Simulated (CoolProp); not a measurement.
The fluid at 293.15 K and 0.0206 MPa expands adiabatically to 0.00479 MPa with isentropic efficiency 0.9. The same conditions are run with several fluids, on thermodynamics alone (safety and materials aside).

Model: reference Helmholtz-energy equation of state of each fluid (R123: Younglove 1994; CHF3 (R23): Penoncello 2003; R1336mzz(E): Akasaka 2023; R115: Lemmon 2016; R134a: Tillner-Roth 1994), in CoolProp.

```
fluid        work (kJ/kg)  final temperature (K)  final density (kg/m³)
-----------  ------------  ---------------------  ---------------------
R123           (withheld)                  262.2                  0.337
CHF3 (R23)           40.4             (withheld)                  0.173
R1336mzz(E)    (withheld)             (withheld)                  0.352
R115           (withheld)             (withheld)                  0.337
R134a                29.0                  256.1                  0.230
```

### Question
Fill in the missing entries.

### Answer

- R123, work (kJ/kg): 19.6
- CHF3 (R23), final temperature (K): 233.5
- R1336mzz(E), work (kJ/kg): 18.5
- R1336mzz(E), final temperature (K): 269.4
- R115, work (kJ/kg): 19.5
- R115, final temperature (K): 264.5
